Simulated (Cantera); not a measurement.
**Thermodynamics of silicon carbide growth, feed CH3SiCl3 + H2**

A closed system holds: 1 mol CH3SiCl3, a varied amount of H2, at 405 Torr.

These are equilibrium values from Cantera (NASA tables, ideal gas, pure condensed phases), not measurements of a reactor. Candidate condensed phases: C, C6H6, C7H8, C8H18, Si, SiC; 109 gas species. The feed counts by its element totals alone. The tables' values for SiCl3 are old estimates. Kinetics and transport are ignored.

Problem. Map the stable condensed phases over T = 1652, 1727, 1802, 1877, 1952, 2027, 2102, 2177, 2252, 2327 °C and n(H2) in mol = 34, 53, 83, 130, 210, 330, 520, 820.

Solution. 
```
T in °C \ n(H2) in mol
          34  53  83 130 210 330 520 820
   2327    A   A   B   B   B   B   B   B
   2252    A   A   A   B   B   B   B   B
   2177    A   A   A   A   B   B   B   B
   2102    A   A   A   A   A   A   B   B
   2027    A   A   A   A   A   A   A   B
   1952    A   A   A   A   A   A   A   A
   1877    A   A   A   A   A   A   A   A
   1802    A   A   A   A   A   A   A   A
   1727    A   A   A   A   A   A   A   A
   1652    A   A   A   A   A   A   A   A
```
A: SiC; B: gas only.
